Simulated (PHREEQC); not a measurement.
Solution (25 °C): 0.001 mol HF, 0.00014 mol (CH3)4NF, 0.085 mol H2SiF6 and 0.0015 mol H3PO4 per kg of water. Closed to the air; pH follows from the charge balance.

Model: ion-association model, phreeqc.dat, run in PHREEQC.

This is a speciation only: nothing precipitates in the calculation.

Predict the pH, ionic strength, density.

pH 0.88; ionic strength 0.251 mol/kgw; density 1.006 g/cm³.

In which forms is Si present?

SiF6-2 98 %, H4SiO4 1.8 % of the Si.

The solution is supersaturated, for example in Quartz (slow to form), Chalcedony (slow to form), so a real one may precipitate; this is no full list. Species that the database lacks are ignored. (CH3)4N+ isn't in the database: it is added as a free cation with an ion size of 4 Å. SiF6-2 is the database's only silicon fluoride.
